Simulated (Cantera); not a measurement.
A Cantera script and its output.

```python
import numpy as np
import cantera as ct

gas = ct.Solution("gri30.yaml")


def delay(T, t_max=10):
    gas.TPX = T, 330000, {'C2H4': 1, 'O2': 1.43, 'N2': 8.71}
    reactor = ct.IdealGasConstPressureReactor(gas, clone=False)
    net = ct.ReactorNet([reactor])
    net.rtol, net.atol = 1e-8, 1e-16
    while net.time < t_max:
        t_old, T_old = net.time, reactor.T
        net.step()
        if reactor.T > T + 400:  # ignition: a rise of 400 K
            return t_old + (T + 400 - T_old) / (reactor.T - T_old) * (net.time - t_old)
    return np.nan


taus = []
for T in [1050, 1125, 1200, 1275, 1350, 1425]:
    taus.append(delay(T))
    print(f"T0 = {T:6g} K   tau = {taus[-1]:.4e} s")
```

It prints:

```
T0 =   1050 K   tau = 6.5205e-02 s
T0 =   1125 K   tau = 7.7901e-03 s
T0 =   1200 K   tau = 8.7056e-04 s
T0 =   1275 K   tau = 1.4198e-04 s
T0 =   1350 K   tau = 4.0257e-05 s
T0 =   1425 K   tau = 2.0019e-05 s
```

Computed with Cantera and GRI-Mech 3.0 (53 species, 325 reactions). GRI-Mech 3.0 was tuned for natural gas; its chemistry of ethylene as a main component is partial and can be far from experiment.
